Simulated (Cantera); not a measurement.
## Adiabatic ignition

An adiabatic, constant-volume homogeneous reactor starts with 14.7 % CH₄, 2.64 % H₂, 13.3 % O₂, 67.5 % N₂, 1.91 % CO₂, equivalence ratio 2.3, at 1523 K and 470000 Pa.

Detailed kinetics in Cantera: GRI-Mech 3.0 (53 species, 325 reactions).

| t (s) | T (K) | P (bar) | x CH₄ | x H₂ | x O₂ | x CH₂CO | x H₂O₂ |
|---|---|---|---|---|---|---|---|
| 1.00e-6 | 1523 | 4.70 | 0.147 | 0.0264 | 0.133 | <1e-12 | 1.45e-8 |
| 3.98e-6 | 1523 | 4.70 | 0.147 | 0.0264 | 0.133 | <1e-12 | 1.18e-7 |
| 1.59e-5 | 1523 | 4.70 | 0.147 | 0.0264 | 0.133 | 2.54e-11 | 4.29e-7 |
| 6.32e-5 | 1528 | 4.71 | 0.145 | 0.0263 | 0.133 | 2.23e-7 | 1.00e-6 |
| 0.000252 | 1909 | 6.08 | 0.0779 | 0.0571 | 0.0799 | 0.00152 | 7.85e-6 |
| 0.00100 | 2531 | 9.08 | 1.43e-9 | 0.167 | 2.13e-6 | 2.77e-12 | 3.50e-9 |
| 0.00399 | 2532 | 9.08 | 1.32e-9 | 0.167 | 2.16e-6 | 2.55e-12 | 3.53e-9 |
| 0.0159 | 2532 | 9.08 | 1.32e-9 | 0.167 | 2.16e-6 | 2.54e-12 | 3.54e-9 |
| 0.0633 | 2532 | 9.08 | 1.32e-9 | 0.167 | 2.16e-6 | 2.54e-12 | 3.54e-9 |
| 0.252 | 2532 | 9.08 | 1.32e-9 | 0.167 | 2.16e-6 | 2.54e-12 | 3.54e-9 |
| 1.00 | 2532 | 9.08 | 1.32e-9 | 0.167 | 2.16e-6 | 2.54e-12 | 3.54e-9 |
| 4.00 | 2532 | 9.08 | 1.32e-9 | 0.167 | 2.16e-6 | 2.54e-12 | 3.54e-9 |
x: mole fraction; the columns are a selection and need not sum to one.

```json
{
 "time_of_steepest_temperature_rise": "0.258 ms",
 "temperature at 4.00 s": "2532 K",
 "equilibrium_temperature": "2532 K",
 "x(CH₄) at 4.00 s": "1.32e-9 (gas-phase equilibrium 1.48e-9)",
 "x(H₂) at 4.00 s": "0.167 (gas-phase equilibrium 0.167)",
 "x(O₂) at 4.00 s": "2.16e-6 (gas-phase equilibrium 2.16e-6)"
}
```
